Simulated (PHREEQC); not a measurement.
Part of a PHREEQC output (Pitzer model, pitzer.dat) (species under 1e-09 mol/kgw left out):

```
Initial solution 1.

-----------------------------Solution composition------------------------------

	Elements           Molality       Moles

	C(4)              3.400e-02   3.400e-02
	K                 3.400e-02   3.400e-02
	Na                1.680e-04   1.680e-04
	S(6)              8.400e-05   8.400e-05

----------------------------Description of solution----------------------------

                                       pH  =   8.181      Charge balance
                                       pe  =   4.000
    Specific Conductance (µS/cm,  25°C)  = 3589
                        Density (g/cm³)  =   0.99929
                               Volume (L)  =   1.00412
                        Activity of water  =   0.999
                 Ionic strength (mol/kgw)  =   3.465e-02
                       Mass of water (kg)  =   1.000e+00
                 Total alkalinity (eq/kg)  =   3.400e-02
                       Total CO2 (mol/kg)  =   3.400e-02
                       Temperature (°C)  =  25.00
                  Electrical balance (eq)  =   1.597e-15
 Percent error, 100*(Cat-|An|)/(Cat+|An|)  =   0.00
                               Iterations  =  11
                         Gamma iterations  =   3
                      Osmotic coefficient  =   0.94665
                         Density of water  =   0.99704
                                  Total H  = 1.110456e+02
                                  Total O  = 5.560815e+01

----------------------------Distribution of species----------------------------

                                                    MacInnes  MacInnes
                                MacInnes       Log       Log       Log    mole V
   Species          Molality    Activity  Molality  Activity     Gamma  cm³/mol

   OH-             1.812e-06   1.532e-06    -5.742    -5.815    -0.073     -3.92
   H+              7.984e-09   6.597e-09    -8.098    -8.181    -0.083      0.00
   H2O             5.551e+01   9.988e-01     1.744    -0.001     0.000     18.07
C(4)          3.400e-02
   HCO3-           3.320e-02   2.780e-02    -1.479    -1.556    -0.077     24.95
   CO2             4.016e-04   4.030e-04    -3.396    -3.395     0.002     34.43
   CO3-2           3.998e-04   1.929e-04    -3.398    -3.715    -0.317     -3.15
K             3.400e-02
   K+              3.400e-02   2.854e-02    -1.469    -1.544    -0.076      9.14
Na            1.680e-04
   Na+             1.680e-04   1.600e-04    -3.775    -3.796    -0.021     -1.26
S(6)          8.400e-05
   SO4-2           8.400e-05   3.892e-05    -4.076    -4.410    -0.334     15.16

------------------------------Saturation indices-------------------------------

  Phase               SI** log IAP   log K(298 K,   1 atm)

  Arcanite         -5.62     -7.50   -1.88  K2SO4
  Burkeite        -34.54    -35.31   -0.77  Na6CO3(SO4)2
  CO2(g)           -1.93     -3.39   -1.47  CO2
  Glaserite       -13.45    -17.25   -3.80  NaK3(SO4)2
  H2O(g)           -1.50     -0.00    1.50  H2O
  Kalicinite       -3.50    -13.44   -9.94  KHCO3
  Mirabilite      -10.77    -12.01   -1.24  Na2SO4:10H2O
  Misenite        -81.50    -92.31  -10.81  K8H6(SO4)7
  Nahcolite        -4.95    -15.69  -10.74  NaHCO3
  Natron          -10.49    -11.31   -0.82  Na2CO3:10H2O
  Thenardite      -11.70    -12.00   -0.30  Na2SO4
  Trona           -15.61    -27.00  -11.38  Na3H(CO3)2:2H2O

**For a gas, SI = log10(fugacity). Fugacity = pressure * phi / 1 atm.
  For ideal gases, phi = 1.
```

Q: What share of the C does its main species hold, and what mean charge does dissolved C carry?

A: HCO3- holds 98 % of the C; over all its species the charge per C is -1.00.

Precipitation was switched off in this run. Complexes and solids missing from the database can't appear. Rows of some solids may be left out of the saturation table. The pe isn't typed and stays at its default of 4, so the indices of metals, sulfur and redox gases mean little.
